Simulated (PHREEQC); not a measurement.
A made-up water analysis in mg/L, 25 °C, pH 6.86, pe 1.5: Na 0.158; K 0.0445; Ca 0.127; Mg 0.0829; Cl 0.0678; S(6) as SO4 0.433; Alkalinity as HCO3 0.617; N(-3) as NH4 0.000181; Si as SiO2 0.0286; Ba 0.00123; Mn(2) 0.0261.

Na is adjusted to close the charge balance.
Valence states are taken as typed.

Equilibrium calculation in PHREEQC: ion-association model, wateq4f.dat.

**Question.** Give the saturation index SI = log(IAP/K) of Barite (BaSO4), Magnesite (MgCO3), Chalcedony (SiO2), SiO2(a) (SiO2), Quartz (SiO2), Rhodochrosite (MnCO3), before anything precipitates. Which could form?

**Answer.** Barite -3.45; Magnesite -5.91; Chalcedony -2.77; SiO2(a) -3.61; Quartz -2.34; Rhodochrosite -3.67. All of them are undersaturated. (pH 6.86.)

A positive SI says that a solid can form, not how fast.
